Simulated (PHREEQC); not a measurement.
PHREEQC input (ion-association model, wateq4f.dat):

```
SOLUTION 1
  temp 20
  units mmol/kgw
  pH 7 charge
  S(6) 3.3
  Cu(2) 3.3
  B 5.6
  F 22.4
  Cl 0.9
  Al 0.3
END
```

Output (species under 1e-12 mol/kgw left out):

```
Initial solution 1.

-----------------------------Solution composition------------------------------

	Elements           Molality       Moles

	Al                3.000e-04   3.000e-04
	B                 5.600e-03   5.600e-03
	Cl                9.000e-04   9.000e-04
	Cu(2)             3.300e-03   3.300e-03
	F                 2.240e-02   2.240e-02
	S(6)              3.300e-03   3.300e-03

----------------------------Description of solution----------------------------

                                       pH  =   2.320      Charge balance
                                       pe  =   4.000
                        Activity of water  =   1.000
                 Ionic strength (mol/kgw)  =   1.602e-02
                       Mass of water (kg)  =   1.000e+00
                 Total alkalinity (eq/kg)  =  -2.240e-02
                       Temperature (°C)  =  20.00
                  Electrical balance (eq)  =   1.154e-13
 Percent error, 100*(Cat-|An|)/(Cat+|An|)  =   0.00
                               Iterations  =  10
                                  Total H  = 1.110267e+02
                                  Total O  = 5.552375e+01

----------------------------Distribution of species----------------------------

                                               Log       Log       Log    mole V
   Species          Molality    Activity  Molality  Activity     Gamma  cm³/mol

   H+              5.324e-03   4.782e-03    -2.274    -2.320    -0.047      0.00
   OH-             1.614e-12   1.419e-12   -11.792   -11.848    -0.056     (0)
   H2O             5.551e+01   9.996e-01     1.744    -0.000     0.000     18.05
Al            3.000e-04
   AlF3            2.111e-04   2.119e-04    -3.675    -3.674     0.002     (0)
   AlF4-           5.641e-05   4.982e-05    -4.249    -4.303    -0.054     (0)
   AlF2+           3.228e-05   2.862e-05    -4.491    -4.543    -0.052     (0)
   AlF+2           1.606e-07   9.919e-08    -6.794    -7.004    -0.209     (0)
   AlSO4+          7.811e-11   6.899e-11   -10.107   -10.161    -0.054     (0)
   Al+3            4.544e-11   1.730e-11   -10.343   -10.762    -0.419     (0)
   Al(SO4)2-       3.250e-12   2.871e-12   -11.488   -11.542    -0.054     (0)
B             5.600e-03
   BF4-            3.900e-03   3.412e-03    -2.409    -2.467    -0.058     (0)
   H3BO3           1.265e-03   1.269e-03    -2.898    -2.896     0.002     (0)
   BF3OH-          3.362e-04   2.942e-04    -3.473    -3.531    -0.058     (0)
   BF2(OH)2-       9.878e-05   8.643e-05    -4.005    -4.063    -0.058     (0)
   BF(OH)3-        3.238e-07   2.833e-07    -6.490    -6.548    -0.058     (0)
   H2BO3-          1.591e-10   1.392e-10    -9.798    -9.856    -0.058     (0)
Cl            9.000e-04
   Cl-             8.967e-04   7.889e-04    -3.047    -3.103    -0.056     (0)
   CuCl+           3.294e-06   2.903e-06    -5.482    -5.537    -0.055     (0)
   CuCl2           1.160e-09   1.164e-09    -8.936    -8.934     0.002     (0)
Cu(2)         3.300e-03
   Cu+2            2.812e-03   1.754e-03    -2.551    -2.756    -0.205     (0)
   CuSO4           4.641e-04   4.658e-04    -3.333    -3.332     0.002     (0)
   CuF+            2.041e-05   1.801e-05    -4.690    -4.744    -0.054     (0)
   CuCl+           3.294e-06   2.903e-06    -5.482    -5.537    -0.055     (0)
   CuOH+           4.160e-09   3.666e-09    -8.381    -8.436    -0.055     (0)
   CuCl2           1.160e-09   1.164e-09    -8.936    -8.934     0.002     (0)
   Cu2(OH)2+2      5.858e-12   3.550e-12   -11.232   -11.450    -0.218     (0)
   Cu(OH)2         1.595e-12   1.601e-12   -11.797   -11.796     0.002     (0)
F             2.240e-02
   BF4-            3.900e-03   3.412e-03    -2.409    -2.467    -0.058     (0)
   HF              3.865e-03   3.879e-03    -2.413    -2.411     0.002     (0)
   F-              6.724e-04   5.912e-04    -3.172    -3.228    -0.056     (0)
   BF3OH-          3.362e-04   2.942e-04    -3.473    -3.531    -0.058     (0)
   AlF3            2.111e-04   2.119e-04    -3.675    -3.674     0.002     (0)
   BF2(OH)2-       9.878e-05   8.643e-05    -4.005    -4.063    -0.058     (0)
   AlF4-           5.641e-05   4.982e-05    -4.249    -4.303    -0.054     (0)
   H2F2            4.668e-05   4.685e-05    -4.331    -4.329     0.002     (0)
   AlF2+           3.228e-05   2.862e-05    -4.491    -4.543    -0.052     (0)
   CuF+            2.041e-05   1.801e-05    -4.690    -4.744    -0.054     (0)
   HF2-            9.597e-06   8.438e-06    -5.018    -5.074    -0.056     (0)
   BF(OH)3-        3.238e-07   2.833e-07    -6.490    -6.548    -0.058     (0)
   AlF+2           1.606e-07   9.919e-08    -6.794    -7.004    -0.209     (0)
S(6)          3.300e-03
   SO4-2           2.199e-03   1.347e-03    -2.658    -2.871    -0.213     (0)
   HSO4-           6.374e-04   5.629e-04    -3.196    -3.250    -0.054     (0)
   CuSO4           4.641e-04   4.658e-04    -3.333    -3.332     0.002     (0)
   AlSO4+          7.811e-11   6.899e-11   -10.107   -10.161    -0.054     (0)
   Al(SO4)2-       3.250e-12   2.871e-12   -11.488   -11.542    -0.054     (0)

------------------------------Saturation indices-------------------------------

  Phase               SI** log IAP   log K(293 K,   1 atm)

  Al(OH)3(a)      -14.93     -3.80   11.13  Al(OH)3
  Antlerite       -10.15     -1.86    8.29  Cu3(OH)4SO4
  Atacamite        -9.23     -1.65    7.57  Cu2(OH)3Cl
  Basaluminite    -45.42    -22.72   22.70  Al4(OH)10SO4
  Boehmite        -12.74     -3.80    8.94  AlOOH
  Brochantite     -15.31      0.03   15.34  Cu4(OH)6SO4
  Chalcanthite     -2.97     -5.63   -2.66  CuSO4:5H2O
  Cu(OH)2          -6.95      1.88    8.83  Cu(OH)2
  CuF2             -8.76     -9.21   -0.45  CuF2
  CuF2:2H2O        -4.71     -9.21   -4.50  CuF2:2H2O
  CuOCuSO4        -15.72     -3.74   11.97  CuO:CuSO4
  CuSO4            -8.86     -5.63    3.24  CuSO4
  Diaspore        -10.99     -3.80    7.19  AlOOH
  Gibbsite        -12.20     -3.80    8.40  Al(OH)3
  H2(g)           -12.64    -15.77   -3.13  H2
  H2O(g)           -1.64     -0.00    1.64  H2O
  Jurbanite        -8.08    -11.31   -3.23  AlOHSO4
  Langite         -17.26      0.03   17.29  Cu4(OH)6SO4:H2O
  Melanothallite  -12.85     -8.96    3.88  CuCl2
  O2(g)           -59.63    -62.48   -2.85  O2
  Tenorite         -5.93      1.88    7.81  CuO

**For a gas, SI = log10(fugacity). Fugacity = pressure * phi / 1 atm.
  For ideal gases, phi = 1.
```

This is a speciation only: nothing precipitates in the calculation. Species that the database lacks are ignored. Real BF4- forms and hydrolyses slowly; the run takes it at equilibrium. Fluoro complexes past AlF4- and FeF3 are missing from the database. Rows of some solids may be left out of the saturation table. The pe isn't typed and stays at its default of 4, so the indices of metals, sulfur and redox gases mean little.
